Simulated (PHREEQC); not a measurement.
Dissolve 0.016 mol KHCO3, 0.061 mol Na2HPO4 and 0.15 mol KCl per kg of water at 20 °C. Closed to the air; pH follows from the charge balance.

Computed with PHREEQC (ion-association model, phreeqc.dat).

```
quantity                  before  after
------------------------  ------  -----
pH                          8.55   9.12
ionic strength (mol/kgw)   0.334  0.319
Na+ (mol/kgw)              0.118  0.119
SI of Sylvite (KCl)        -2.83  -2.87
SI of Halite (NaCl)        -3.62  -3.62
```

### Question
Which change was made?
(A) temperature from 20 to 75 °C
(B) KHCO3 left out
(C) diluted 2-fold with water
(D) Na2HPO4 from 0.061 to 0.0671 mol/kgw
(E) Na2HPO4 replaced by NaOH at the same molality

### Answer
B, KHCO3 left out

Precipitation was switched off in this run.
